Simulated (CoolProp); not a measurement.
The fluid at 298.15 K and 0.42 MPa is throttled through a valve to 0.25 MPa with no heat exchange. The same conditions are run with several fluids, on thermodynamics alone (safety and materials aside).

The numbers come from the reference Helmholtz-energy equation of state of each fluid (diethyl ether: Thol 2014; R1336mzz(E): Akasaka 2023; n-perfluoropentane: Gao 2022; n-decane: Lemmon 2006; R236FA: Pan 2012) in CoolProp.

```
fluid               temperature change (K)                       final phase  final density (kg/m³)
------------------  ----------------------  --------------------------------  ---------------------
diethyl ether                         +0.1                            liquid                    708
R1336mzz(E)                           +0.0                            liquid                   1330
n-perfluoropentane                    +0.0                            liquid                   1610
n-decane                              +0.1                            liquid                    727
R236FA                                -2.5  two-phase, vapour fraction 0.021                    508
```
